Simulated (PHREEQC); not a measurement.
PHREEQC input (ion-association model, wateq4f.dat):

```
SOLUTION 1
  temp 25
  units mmol/kgw
  pH 7 charge
  S(6) 5.8
  Fe(2) 5.7
  Cl 18.2
  Ni 9.1
  Na 0.2
END
```

Output:

```
Initial solution 1.

-----------------------------Solution composition------------------------------

	Elements           Molality       Moles

	Cl                1.820e-02   1.820e-02
	Fe(2)             5.700e-03   5.700e-03
	Na                2.000e-04   2.000e-04
	Ni                9.100e-03   9.100e-03
	S(6)              5.800e-03   5.800e-03

----------------------------Description of solution----------------------------

                                       pH  =   5.975      Charge balance
                                       pe  =   4.000
                        Activity of water  =   0.999
                 Ionic strength (mol/kgw)  =   4.167e-02
                       Mass of water (kg)  =   1.000e+00
                 Total alkalinity (eq/kg)  =   6.176e-13
                       Temperature (°C)  =  25.00
                  Electrical balance (eq)  =   7.345e-11
 Percent error, 100*(Cat-|An|)/(Cat+|An|)  =   0.00
                               Iterations  =   4
                                  Total H  = 1.110124e+02
                                  Total O  = 5.552942e+01

----------------------------Distribution of species----------------------------

                                               Log       Log       Log    mole V
   Species          Molality    Activity  Molality  Activity     Gamma  cm³/mol

   H+              1.230e-06   1.059e-06    -5.910    -5.975    -0.065      0.00
   OH-             1.147e-08   9.449e-09    -7.940    -8.025    -0.084     (0)
   H2O             5.551e+01   9.994e-01     1.744    -0.000     0.000     18.07
Cl            1.820e-02
   Cl-             1.796e-02   1.481e-02    -1.746    -1.829    -0.084     (0)
   NiCl+           1.636e-04   1.361e-04    -3.786    -3.866    -0.080     (0)
   FeCl+           5.997e-05   5.012e-05    -4.222    -4.300    -0.078     (0)
   NiCl2           7.249e-06   7.319e-06    -5.140    -5.136     0.004     (0)
Fe(2)         5.700e-03
   Fe+2            4.856e-03   2.451e-03    -2.314    -2.611    -0.297     (0)
   FeSO4           7.829e-04   7.905e-04    -3.106    -3.102     0.004     (0)
   FeCl+           5.997e-05   5.012e-05    -4.222    -4.300    -0.078     (0)
   FeOH+           8.754e-07   7.316e-07    -6.058    -6.136    -0.078     (0)
   FeHSO4+         6.616e-09   5.501e-09    -8.179    -8.260    -0.080     (0)
   Fe(OH)2         5.821e-12   5.877e-12   -11.235   -11.231     0.004     (0)
   Fe(OH)3-        2.466e-16   2.061e-16   -15.608   -15.686    -0.078     (0)
H(0)          1.572e-23
   H2              7.860e-24   7.936e-24   -23.105   -23.100     0.004     (0)
Na            2.000e-04
   Na+             1.982e-04   1.653e-04    -3.703    -3.782    -0.079     (0)
   NaSO4-          1.791e-06   1.502e-06    -5.747    -5.823    -0.076     (0)
Ni            9.100e-03
   Ni+2            7.647e-03   3.657e-03    -2.116    -2.437    -0.320     (0)
   NiSO4           1.281e-03   1.293e-03    -2.892    -2.888     0.004     (0)
   NiCl+           1.636e-04   1.361e-04    -3.786    -3.866    -0.080     (0)
   NiCl2           7.249e-06   7.319e-06    -5.140    -5.136     0.004     (0)
   NiOH+           5.730e-07   4.765e-07    -6.242    -6.322    -0.080     (0)
   Ni(SO4)2-2      2.634e-07   1.260e-07    -6.579    -6.900    -0.320     (0)
   Ni(OH)2         3.227e-10   3.258e-10    -9.491    -9.487     0.004     (0)
   Ni(OH)3-        3.698e-15   3.076e-15   -14.432   -14.512    -0.080     (0)
O(0)          0.000e+00
   O2              0.000e+00   0.000e+00   -46.184   -46.180     0.004     (0)
S(6)          5.800e-03
   SO4-2           3.733e-03   1.814e-03    -2.428    -2.741    -0.314     (0)
   NiSO4           1.281e-03   1.293e-03    -2.892    -2.888     0.004     (0)
   FeSO4           7.829e-04   7.905e-04    -3.106    -3.102     0.004     (0)
   NaSO4-          1.791e-06   1.502e-06    -5.747    -5.823    -0.076     (0)
   Ni(SO4)2-2      2.634e-07   1.260e-07    -6.579    -6.900    -0.320     (0)
   HSO4-           2.245e-07   1.867e-07    -6.649    -6.729    -0.080     (0)
   FeHSO4+         6.616e-09   5.501e-09    -8.179    -8.260    -0.080     (0)

------------------------------Saturation indices-------------------------------

  Phase               SI** log IAP   log K(298 K,   1 atm)

  Bunsenite        -2.94      9.51   12.45  NiO
  H2(g)           -19.95    -23.10   -3.15  H2
  H2O(g)           -1.51     -0.00    1.51  H2O
  Halite           -7.19     -5.61    1.58  NaCl
  Melanterite      -3.14     -5.35   -2.21  FeSO4:7H2O
  Mirabilite       -9.19    -10.31   -1.11  Na2SO4:10H2O
  Morenosite       -2.82     -5.18   -2.36  NiSO4:7H2O
  Ni(OH)2          -1.29      9.51   10.80  Ni(OH)2
  Ni4(OH)6SO4      -8.64     23.36   32.00  Ni4(OH)6SO4
  O2(g)           -43.29    -46.18   -2.89  O2
  Retgersite       -3.14     -5.18   -2.04  NiSO4:6H2O
  Thenardite      -10.13    -10.31   -0.18  Na2SO4

**For a gas, SI = log10(fugacity). Fugacity = pressure * phi / 1 atm.
  For ideal gases, phi = 1.
```

Precipitation was switched off in this run. Rows of some solids may be left out of the saturation table. The pe isn't typed and stays at its default of 4, so the indices of metals, sulfur and redox gases mean little.
